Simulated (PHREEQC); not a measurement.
Part of a PHREEQC output (ion-association model, wateq4f.dat) (species under 1e-09 mol/kgw left out):

```
Initial solution 1.

-----------------------------Solution composition------------------------------

	Elements           Molality       Moles

	F                 7.460e-03   7.460e-03
	N(-3)             2.600e-04   2.600e-04
	Si                1.000e-03   1.000e-03

----------------------------Description of solution----------------------------

                                       pH  =   2.715      Charge balance
                                       pe  =   4.000
                        Activity of water  =   1.000
                 Ionic strength (mol/kgw)  =   3.071e-03
                       Mass of water (kg)  =   1.000e+00
                 Total alkalinity (eq/kg)  =  -7.200e-03
                       Temperature (°C)  =  25.00
                  Electrical balance (eq)  =  -5.133e-16
 Percent error, 100*(Cat-|An|)/(Cat+|An|)  =  -0.00
                               Iterations  =  11
                                  Total H  = 1.110185e+02
                                  Total O  = 5.550713e+01

----------------------------Distribution of species----------------------------

                                               Log       Log       Log    mole V
   Species          Molality    Activity  Molality  Activity     Gamma  cm³/mol

   H+              2.041e-03   1.930e-03    -2.690    -2.715    -0.024      0.00
   H2O             5.551e+01   9.999e-01     1.744    -0.000     0.000     18.07
F             7.460e-03
   HF              2.048e-03   2.049e-03    -2.689    -2.688     0.000     (0)
   SiF6-2          7.709e-04   6.072e-04    -3.113    -3.217    -0.104     (0)
   F-              7.529e-04   7.082e-04    -3.123    -3.150    -0.027     (0)
   H2F2            1.094e-05   1.095e-05    -4.961    -4.961     0.000     (0)
   HF2-            5.921e-06   5.569e-06    -5.228    -5.254    -0.027     (0)
N(-3)         2.600e-04
   NH4+            2.600e-04   2.447e-04    -3.585    -3.611    -0.026     (0)
Si            1.000e-03
   SiF6-2          7.709e-04   6.072e-04    -3.113    -3.217    -0.104     (0)
   H4SiO4          2.291e-04   2.293e-04    -3.640    -3.640     0.000     (0)

------------------------------Saturation indices-------------------------------

  Phase               SI** log IAP   log K(298 K,   1 atm)

  Chalcedony       -0.09     -3.64   -3.55  SiO2
  Cristobalite     -0.05     -3.64   -3.59  SiO2
  H2(g)           -13.43    -16.58   -3.15  H2
  H2O(g)           -1.51     -0.00    1.51  H2O
  NH3(g)          -11.91    -10.14    1.77  NH3
  O2(g)           -56.33    -59.22   -2.89  O2
  Quartz            0.34     -3.64   -3.98  SiO2
  Silicagel        -0.62     -3.64   -3.02  SiO2
  SiO2(a)          -0.93     -3.64   -2.71  SiO2

**For a gas, SI = log10(fugacity). Fugacity = pressure * phi / 1 atm.
  For ideal gases, phi = 1.
```

Question: What share of the Si does its main species hold, and what mean charge does dissolved Si carry?

Answer: SiF6-2 holds 77 % of the Si; over all its species the charge per Si is -1.54.

No solid was allowed to form. The solution is supersaturated, for example in Quartz (slow to form), so a real one may precipitate; this is no full list. SiF6-2 is the database's only silicon fluoride. Rows of some solids may be left out of the saturation table. The pe isn't typed and stays at its default of 4, so the indices of metals, sulfur and redox gases mean little.
